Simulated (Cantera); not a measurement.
Feed: 1 mol CHF₃, 0.82 mol H₂, held at 0.250 bar.

These are equilibrium values from Cantera (NASA tables, ideal gas, pure condensed phases), not measurements of a reactor. Candidate condensed phases: C, C₆H₆, C₇H₈, C₈H₁₈; 95 gas species. Gases not in the tables: C₂F₆ and larger saturated fluorocarbons. The numbers say what is thermodynamically allowed, not how fast it happens. All values below are at 1852 °C.

Base state: HF 0.959, CF₄ 0.0265, CF₂ 0.00959, F 0.00396, CF₃ 0.000596, CF 3.28e-5 (mole fractions); condensed: C(graphite).

Problem. What changes in the equilibrium state with this change: H₂ from 0.82 to 8.6 mol?

Solution. 
```
species             before    after
----------------  --------  -------
H₂                 1.36e-6    0.710
HF                   0.959    0.282
H                  8.48e-6  0.00612
CF₄                 0.0265    <1e-9
CF₂                0.00959  1.59e-9
CF₃               0.000596    <1e-9
C(graphite), mol     0.899    0.974
```

Problem. What changes in the equilibrium state with this change: H₂ from 0.82 to 0.046 mol?

Solution. 
```
species             before    after
----------------  --------  -------
HF                   0.959    0.681
CF₄                 0.0265    0.277
CF₂                0.00959   0.0311
CF₃               0.000596  0.00347
CHF₃               9.73e-6  2.23e-5
F                  0.00396  0.00712
C(graphite), mol     0.899    0.499
```
